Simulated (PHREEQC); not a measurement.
A solution holds 0.079 mol K3PO4, 0.18 mol HI, 0.21 mol KOH and 0.0047 mol Na2HPO4 per kg of water, at 25 °C. Closed to the air; pH follows from the charge balance.

Model: ion-association model, wateq4f.dat, run in PHREEQC.

No solid was allowed to form.

Estimate the pH.

pH 12.35.

In which forms is P present?

PO4-3 87 %, HPO4-2 11 %, KHPO4- 1.7 % of the P.

Species that the database lacks are ignored. H3PO4, which wateq4f.dat lacks, is added to it with the constant of phreeqc.dat.
